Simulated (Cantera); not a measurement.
# Reactions in the system F-O-Sr

Standard-state values (1 bar) from the NASA 1993 polynomials, evaluated with Cantera. Values are per mole of reaction as written; species without (g) are pure solids or liquids, kept so even where they would boil at 1 bar.

2 SrO + 2 F₂(g) → O₂(g) + 2 SrF₂

```tsv
T (K)	ΔH° (kJ)	ΔS° (J/K)	ΔG° (kJ)	log10 K
300	-1250.6	-146.7	-1206.6	210.09
448	-1248.3	-140.2	-1185.4	138.21
498	-1247.5	-138.6	-1178.5	123.61
548	-1246.7	-137.1	-1171.6	111.67
598	-1246.0	-135.8	-1164.8	101.74
648	-1245.3	-134.7	-1158.0	93.34
698	-1244.6	-133.7	-1151.3	86.15
748	-1243.9	-132.8	-1144.6	79.93
```
